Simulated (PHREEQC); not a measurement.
PHREEQC input (ion-association model, wateq4f.dat):

```
SOLUTION 1
  temp 23
  units mg/kgw
  pH 2.77
  pe 10.9
  Na 79.8
  K 9.39
  Ca 78.1
  Mg 58.2
  Cl 96.3
  S(6) 602 as SO4
  Pb 4.28
END
```

Output:

```
Initial solution 1.

-----------------------------Solution composition------------------------------

	Elements           Molality       Moles

	Ca                1.949e-03   1.949e-03
	Cl                2.716e-03   2.716e-03
	K                 2.401e-04   2.401e-04
	Mg                2.394e-03   2.394e-03
	Na                3.471e-03   3.471e-03
	Pb                2.066e-05   2.066e-05
	S(6)              6.267e-03   6.267e-03

----------------------------Description of solution----------------------------

                                       pH  =   2.770
                                       pe  =  10.900
                        Activity of water  =   1.000
                 Ionic strength (mol/kgw)  =   2.020e-02
                       Mass of water (kg)  =   1.000e+00
                 Total alkalinity (eq/kg)  =  -2.403e-03
                       Temperature (°C)  =  23.00
                  Electrical balance (eq)  =  -4.089e-04
 Percent error, 100*(Cat-|An|)/(Cat+|An|)  =  -1.66
                               Iterations  =   4
                                  Total H  = 1.110148e+02
                                  Total O  = 5.553128e+01

----------------------------Distribution of species----------------------------

                                               Log       Log       Log    mole V
   Species          Molality    Activity  Molality  Activity     Gamma  cm³/mol

   H+              1.909e-03   1.698e-03    -2.719    -2.770    -0.051      0.00
   OH-             5.835e-12   5.058e-12   -11.234   -11.296    -0.062     (0)
   H2O             5.551e+01   9.997e-01     1.744    -0.000     0.000     18.06
Ca            1.949e-03
   Ca+2            1.485e-03   8.727e-04    -2.828    -3.059    -0.231     (0)
   CaSO4           4.581e-04   4.603e-04    -3.339    -3.337     0.002     (0)
   CaHSO4+         5.132e-06   4.468e-06    -5.290    -5.350    -0.060     (0)
   CaOH+           9.709e-14   8.525e-14   -13.013   -13.069    -0.056     (0)
Cl            2.716e-03
   Cl-             2.716e-03   2.355e-03    -2.566    -2.628    -0.062     (0)
   PbCl+           6.247e-07   5.439e-07    -6.204    -6.265    -0.060     (0)
   PbCl2           2.098e-09   2.108e-09    -8.678    -8.676     0.002     (0)
   PbCl3-          4.475e-12   3.896e-12   -11.349   -11.409    -0.060     (0)
   PbCl4-2         7.527e-15   4.324e-15   -14.123   -14.364    -0.241     (0)
H(0)          6.572e-31
   H2              3.286e-31   3.301e-31   -30.483   -30.481     0.002     (0)
K             2.401e-04
   K+              2.359e-04   2.046e-04    -3.627    -3.689    -0.062     (0)
   KSO4-           4.270e-06   3.738e-06    -5.370    -5.427    -0.058     (0)
Mg            2.394e-03
   Mg+2            1.767e-03   1.050e-03    -2.753    -2.979    -0.226     (0)
   MgSO4           6.268e-04   6.297e-04    -3.203    -3.201     0.002     (0)
   MgOH+           2.127e-12   1.872e-12   -11.672   -11.728    -0.055     (0)
Na            3.471e-03
   Na+             3.426e-03   2.988e-03    -2.465    -2.525    -0.059     (0)
   NaSO4-          4.548e-05   3.982e-05    -4.342    -4.400    -0.058     (0)
O(0)          1.704e-32
   O2              8.521e-33   8.561e-33   -32.070   -32.067     0.002     (0)
Pb            2.066e-05
   Pb+2            1.061e-05   6.097e-06    -4.974    -5.215    -0.241     (0)
   PbSO4           9.192e-06   9.235e-06    -5.037    -5.035     0.002     (0)
   PbCl+           6.247e-07   5.439e-07    -6.204    -6.265    -0.060     (0)
   Pb(SO4)2-2      2.272e-07   1.305e-07    -6.644    -6.884    -0.241     (0)
   PbCl2           2.098e-09   2.108e-09    -8.678    -8.676     0.002     (0)
   PbOH+           8.038e-11   6.998e-11   -10.095   -10.155    -0.060     (0)
   PbCl3-          4.475e-12   3.896e-12   -11.349   -11.409    -0.060     (0)
   Pb2OH+3         3.324e-14   9.551e-15   -13.478   -14.020    -0.542     (0)
   PbCl4-2         7.527e-15   4.324e-15   -14.123   -14.364    -0.241     (0)
   Pb(OH)2         1.595e-17   1.603e-17   -16.797   -16.795     0.002     (0)
   Pb(OH)3-        1.244e-25   1.083e-25   -24.905   -24.965    -0.060     (0)
   Pb3(OH)4+2      4.616e-29   2.652e-29   -28.336   -28.576    -0.241     (0)
   Pb(OH)4-2       2.542e-34   1.461e-34   -33.595   -33.835    -0.241     (0)
S(6)          6.267e-03
   SO4-2           4.629e-03   2.694e-03    -2.335    -2.570    -0.235     (0)
   MgSO4           6.268e-04   6.297e-04    -3.203    -3.201     0.002     (0)
   HSO4-           4.887e-04   4.259e-04    -3.311    -3.371    -0.060     (0)
   CaSO4           4.581e-04   4.603e-04    -3.339    -3.337     0.002     (0)
   NaSO4-          4.548e-05   3.982e-05    -4.342    -4.400    -0.058     (0)
   PbSO4           9.192e-06   9.235e-06    -5.037    -5.035     0.002     (0)
   CaHSO4+         5.132e-06   4.468e-06    -5.290    -5.350    -0.060     (0)
   KSO4-           4.270e-06   3.738e-06    -5.370    -5.427    -0.058     (0)
   Pb(SO4)2-2      2.272e-07   1.305e-07    -6.644    -6.884    -0.241     (0)

------------------------------Saturation indices-------------------------------

  Phase               SI** log IAP   log K(296 K,   1 atm)

  Anglesite         0.02     -7.78   -7.80  PbSO4
  Brucite         -14.41      2.56   16.97  Mg(OH)2
  Cotunnite        -5.67    -10.47   -4.80  PbCl2
  Epsomite         -3.40     -5.55   -2.15  MgSO4:7H2O
  Gypsum           -1.05     -5.63   -4.58  CaSO4:2H2O
  H2(g)           -27.34    -30.48   -3.14  H2
  H2O(g)           -1.56     -0.00    1.56  H2O
  Halite           -6.73     -5.15    1.58  NaCl
  Larnakite        -7.21     -7.46   -0.25  PbO:PbSO4
  Litharge        -12.48      0.32   12.80  PbO
  Massicot        -12.67      0.32   12.99  PbO
  Minium          -45.88     28.31   74.20  Pb3O4
  Mirabilite       -6.41     -7.62   -1.21  Na2SO4:10H2O
  O2(g)           -29.19    -32.07   -2.88  O2
  Pb(OH)2          -7.89      0.32    8.22  Pb(OH)2
  Pb2O(OH)2       -25.55      0.65   26.20  PbO:Pb(OH)2
  Pb2O3           -33.05     27.99   61.04  Pb2O3
  Pb3O2SO4        -17.64     -7.13   10.50  PbSO4:2PbO
  Pb4(OH)6SO4     -27.91     -6.81   21.10  Pb4(OH)6SO4
  Pb4O3SO4        -29.08     -6.81   22.27  PbSO4:3PbO
  PbMetal         -31.28    -27.01    4.27  Pb
  PbO:0.3H2O      -12.66      0.32   12.98  PbO:0.33H2O
  Plattnerite     -21.99     27.66   49.65  PbO2
  Portlandite     -20.47      2.48   22.95  Ca(OH)2
  Thenardite       -7.44     -7.62   -0.18  Na2SO4

**For a gas, SI = log10(fugacity). Fugacity = pressure * phi / 1 atm.
  For ideal gases, phi = 1.
```

Precipitation was switched off in this run. Rows of some solids may be left out of the saturation table.
